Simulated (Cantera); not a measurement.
An adiabatic, constant-pressure homogeneous reactor starts with 1.34 % C₂H₄, 7.59 % O₂, 91.1 % N₂, equivalence ratio 0.53, at 1450 K and 4.44 atm.

Model: GRI-Mech 3.0 (53 species, 325 reactions), integrated in Cantera. GRI-Mech 3.0 was tuned for natural gas; its chemistry of ethylene as a main component is partial and can be far from experiment.

Question: Predict: time of steepest temperature rise; temperature at 6.00 s; equilibrium temperature; x(O₂) at 6.00 s; x(O) at 6.00 s; x(N₂O) at 6.00 s.

Answer: 
```
Item                                                                Result
---------------------------------  ---------------------------------------
time of steepest temperature rise                                  30.0 µs
temperature at 6.00 s                                               1931 K
equilibrium temperature                                             1930 K
x(O₂) at 6.00 s                      0.0345 (gas-phase equilibrium 0.0342)
x(O) at 6.00 s                     3.41e-5 (gas-phase equilibrium 3.37e-5)
x(N₂O) at 6.00 s                   3.53e-7 (gas-phase equilibrium 3.52e-7)
```
